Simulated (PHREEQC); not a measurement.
Model water analysis in mg/L, 13 °C, pH 2.92, pe 11.1:

```
constituent   mg/L
-----------  -----
Na             256
K             21.7
Ca             170
Mg             115
Cl             176
S(6) as SO4   1300
Sr            35.8
Li           0.593
```

Cl is adjusted to close the charge balance.
Valence states are taken as typed.

The numbers come from PHREEQC with the ion-association model, wateq4f.dat.

```tsv
quantity	before	after
ionic strength (mol/kgw)	0.0427	0.0361
SO4-2 (mol/kgw)	0.00997	0.00739
Mg+2 (mol/kgw)	0.00334	0.00216
Ca+2 (mol/kgw)	0.00297	0.00283
MgSO4 (mol/kgw)	0.00140	0.00258
CaSO4 (mol/kgw)	0.00127	0.00139
SI of Celestite (SrSO4)	+0.48	+0.55
SI of Gypsum (CaSO4:2H2O)	-0.55	-0.61
```

Problem. Name the change that produced these shifts.
A. all concentrations times 4 at the same typed pH
B. Sr from 35.8 to 71.6 mg/L
C. temperature from 13 to 75 °C at the same typed pH

Solution. C, temperature from 13 to 75 °C at the same typed pH

This is a speciation only: nothing precipitates in the calculation. Some of these states are supersaturated (in Celestite, for instance). At this temperature some constants are extrapolated from 25 °C, and those without enthalpy data are left unchanged.
